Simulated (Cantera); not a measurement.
Source: NASA polynomial tables (part measured, part estimated), evaluated in Cantera. Values are per mole of reaction as written; species without (g) are pure solids or liquids, kept so even where they would boil at 1 bar.

Question: Between 300 and 1625 K, where is each reaction favourable under standard conditions?
- NH3(g) + 3 MgF2 ⇌ NF3(g) + 3 Mg + 3 HF(g)

Answer: 
- NH3(g) + 3 MgF2 ⇌ NF3(g) + 3 Mg + 3 HF(g): ΔG° is 2315 kJ at 300 K and 1653 kJ at 1625 K; it stays positive (K < 1). ΔH° is 2280 kJ and ΔS° 386 J/K at 1625 K.
